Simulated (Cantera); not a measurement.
**Gas-phase reforming**

An isothermal, constant-pressure homogeneous reactor starts with 50.5 % CH₄, 48.0 % CO₂, 1.47 % N₂, at 1400 K and 0.240 bar.

Model: GRI-Mech 3.0 (53 species, 325 reactions), integrated in Cantera.

```
t (s)     x CH₄  x CO₂   x CH₂CO     x H₂O     x CH₃
--------  -----  -----  --------  --------  --------
1.00e-6   0.505  0.480    <1e-12  2.59e-11   1.41e-8
5.37e-6   0.505  0.480    <1e-12  3.44e-10   9.40e-8
2.89e-5   0.505  0.480    <1e-12   2.13e-9   5.28e-7
0.000155  0.505  0.480    <1e-12   1.17e-8   2.86e-6
0.000833  0.505  0.480    <1e-12   6.39e-8   1.49e-5
0.00447   0.505  0.480    <1e-12   3.96e-7   4.65e-5
0.0240    0.505  0.480  7.96e-12   3.09e-6   7.24e-5
0.129     0.501  0.479  9.74e-10   5.41e-5  0.000117
0.693     0.472  0.469   1.27e-7   0.00175  0.000111
3.72      0.368  0.405   3.27e-6    0.0319   7.81e-5
20.0      0.146  0.176   2.51e-5     0.180   3.99e-5
```
x: mole fraction; the columns are a selection and need not sum to one.

Equilibrium at this temperature and pressure: CH₄ 0.00839, CO₂ 2.89e-6, CH₂CO 6.59e-8, H₂O 6.35e-6, CH₃ 2.39e-6 (gas phase only).
